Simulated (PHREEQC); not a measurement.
A solution holds 0.0026 mol HNO3, 0.016 mol NaCl and 0.0011 mol KCl per kg of water, at 30 °C. Closed to the air; pH follows from the charge balance.

Computed with PHREEQC (ion-association model, phreeqc.dat).

**Question.** Give the saturation index SI = log(IAP/K) of Sylvite (KCl), Halite (NaCl), before anything precipitates. Which could form?

**Answer.** Sylvite -5.77; Halite -5.26. All of them are undersaturated. (pH 2.64.)
